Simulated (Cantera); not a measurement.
Source: NASA polynomial tables (part measured, part estimated), evaluated in Cantera. Values are per mole of reaction as written; species without (g) are pure solids or liquids, kept so even where they would boil at 1 bar. TiO: taken at fixed stoichiometry.

### Question
Between 623 and 1073 K, where is each reaction favourable under standard conditions?
- TiO + 3 TiOCl₂(g) → 2 TiCl₃(g) + 2 TiO₂
- Ti₄O₇ → 2 Ti₂O₃ + O(g)
- 12 TiOCl₂(g) → 6 TiCl₄(g) + 2 Ti₃O₅ + O₂(g)

### Answer
- TiO + 3 TiOCl₂(g) → 2 TiCl₃(g) + 2 TiO₂: ΔG° is -626 kJ at 623 K and -513 kJ at 1073 K; it stays negative (K > 1). ΔH° is -777 kJ and ΔS° -246 J/K at 1073 K.
- Ti₄O₇ → 2 Ti₂O₃ + O(g): ΔG° is 536 kJ at 623 K and 472 kJ at 1073 K; it stays positive (K < 1). ΔH° is 630 kJ and ΔS° 147 J/K at 1073 K.
- 12 TiOCl₂(g) → 6 TiCl₄(g) + 2 Ti₃O₅ + O₂(g): ΔG° is -2187 kJ at 623 K and -1686 kJ at 1073 K; it stays negative (K > 1). ΔH° is -2852 kJ and ΔS° -1086 J/K at 1073 K.
